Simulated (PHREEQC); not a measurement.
**Geothermal or formation water: an equilibrium model**

Model water analysis in mg/L, 55 °C, pH 6.94, pe 1.7:

```csv
constituent,mg/L
Na,4250
K,68.5
Ca,433
Mg,202
Cl,6390
S(6) as SO4,1590
Alkalinity as HCO3,14.1
Si as SiO2,90.1
N(-3) as NH4,0.422
```

Valence states are taken as typed.

All values are PHREEQC results (ion-association model, phreeqc.dat), not measurements.

Give the saturation index SI = log(IAP/K) of SiO2(a) (SiO2), Halite (NaCl), before anything precipitates. Which could form?

SiO2(a) -0.30; Halite -3.36. All of them are undersaturated. (pH 6.94.)

At this temperature some constants are extrapolated from 25 °C, and those without enthalpy data are left unchanged.
